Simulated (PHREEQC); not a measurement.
# Reverse-osmosis reject: an equilibrium model

Model water analysis in mg/kgw, 14 °C, pH 6.94:

```csv
constituent,mg/kgw
Na,1690
K,66.5
Ca,150
Mg,347
Cl,3470
S(6) as SO4,639
Alkalinity as HCO3,0.000573
Ba,2.75
Si as SiO2,0.73
```

Valence states are taken as typed.

Model: Pitzer model, pitzer.dat, run in PHREEQC.

Each row changes one thing in this solution. This is a speciation only: nothing precipitates in the calculation.

| case | HCO3- (mol/kgw) | MgOH+ (mol/kgw) | CO2 (mol/kgw) | HSO4- (mol/kgw) | H3SiO4- (mol/kgw) | CO3-2 (mol/kgw) | SI of Gypsum (CaSO4:2H2O) | SI of Barite (BaSO4) |
|---|---|---|---|---|---|---|---|---|
| as made | 7.55e-8 | 2.84e-8 | 1.80e-8 | 1.72e-8 | 1.53e-8 | 7.29e-11 | -1.10 | +1.97 |
| Mg from 347 to 694 mg/kgw | 4.40e-8 | 5.49e-8 | 9.90e-9 | 1.52e-8 | 1.62e-8 | 4.73e-11 | -1.18 | +1.89 |
| all concentrations times 3 at the same typed pH | 1.86e-8 | 6.28e-8 | 3.63e-9 | 2.97e-8 | 5.98e-8 | 3.16e-11 | -0.55 | +2.48 |

Some of these states are supersaturated (in Barite, for instance). Constants without temperature data keep their 25 °C values here.
